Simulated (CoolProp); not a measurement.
A single-stage vapour-compression cycle with R1234ze(E): evaporating at 220.15 K (dew point), condensing at 268.15 K (bubble point), superheat 8 K, subcooling 5 K, compressor efficiency 0.9, no pressure losses. Each further row changes one setting.

Model: reference Helmholtz-energy equation of state, Thol 2016, in CoolProp.

| case | cooling COP | pressure ratio | discharge temperature (K) | refrigerating effect (kJ/kg) | volumetric capacity (kJ/m³) |
|---|---|---|---|---|---|
| as stated | 3.53 | 10.3 | 289.7 | 166 | 176 |
| evaporating temperature 225.15 K | 4.12 | 7.63 | 287.2 | 169 | 238 |
| condensing temperature 263.15 K | 4.03 | 8.45 | 284.1 | 172 | 183 |
| subcooling 10 K | 3.67 | 10.3 | 289.7 | 172 | 183 |
| superheat 18 K | 3.54 | 10.3 | 300.6 | 174 | 176 |
| compressor efficiency 0.8 | 3.14 | 10.3 | 296.3 | 166 | 176 |
